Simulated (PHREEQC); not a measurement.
# Cooling-tower water: an equilibrium model

A made-up water analysis in mg/kgw, 47 °C, pH 6.24, pe 9.3: Na 33; K 172; Ca 369; Mg 124; Cl 216; S(6) as SO4 1010; Alkalinity as HCO3 470; Li 3.44; B 0.141; Pb 1.51; Sr 0.314; N(5) as NO3 20.1.

Valence states are taken as typed.

Computed with PHREEQC (ion-association model, wateq4f.dat).

Give the saturation index SI = log(IAP/K) of Celestite (SrSO4), Larnakite (PbO:PbSO4), before anything precipitates. Which could form?

Celestite -1.73; Larnakite -2.39. All of them are undersaturated. (pH 6.24.)

At this temperature some constants are extrapolated from 25 °C, and those without enthalpy data are left unchanged.

A positive SI says that a solid can form, not how fast.
